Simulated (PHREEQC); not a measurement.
A made-up water analysis in mmol/kgw, 37 °C, pH 6.88:

```tsv
constituent	mmol/kgw
Na	213
K	6.84
Ca	4.83
Mg	38.9
Cl	303
S(6)	5
Alkalinity (meq/kgw)	4.02
Ba	0.02
```

Valence states are taken as typed.

Computed with PHREEQC (Pitzer model, pitzer.dat).

Precipitation was switched off in this run.

Problem. Order these C species by the share of C that they hold, largest first: CO3-2, MgCO3, CO2, HCO3-.

Solution. HCO3- (85 %), CO2 (14 %), MgCO3 (0.26 %), CO3-2 (0.19 %)

The pH is 6.88 and the ionic strength 0.361 mol/kgw. Saturation is exceeded, for instance for Barite; the values hold only as long as no solid forms. Constants without temperature data keep their 25 °C values here.
